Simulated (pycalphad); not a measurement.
CALPHAD calculation (pycalphad, COST 507 light-alloy database (1999)), 1 atm. These are 1990s assessments: newer ones move some temperatures and phases. Not assessed as a whole: an extrapolation from subsystems, which can miss ternary compounds. Amounts are mole fractions of atoms.

### Question
Give the equilibrium state of Al-14.83Cu-1.93Si (at.%) at 750 K.

### Answer
FCC_A1, fraction 0.551, with 1.5 Cu, 0.69 Si at.%; ALCU_THETA, fraction 0.434, with 32.3 Cu, no Si at.%; DIAMOND_A4, fraction 0.016, with no Cu, >99.99 Si at.%.

### Question
Give the equilibrium state of Al-14.83Cu-1.93Si (at.%) at 800 K.

### Answer
LIQUID, fraction 0.383, with 16.0 Cu, 4.5 Si at.%; FCC_A1, fraction 0.371, with 2.3 Cu, 0.57 Si at.%; ALCU_THETA, fraction 0.245, with 32.0 Cu, no Si at.%.

Database names, with the compositions (at.%) that they take in these runs: ALCU_THETA: Al 67 Cu 32. FCC_A1 is fcc; DIAMOND_A4 is diamond (Si). An entry "none" or "no" means that the model of the phase leaves that element out.
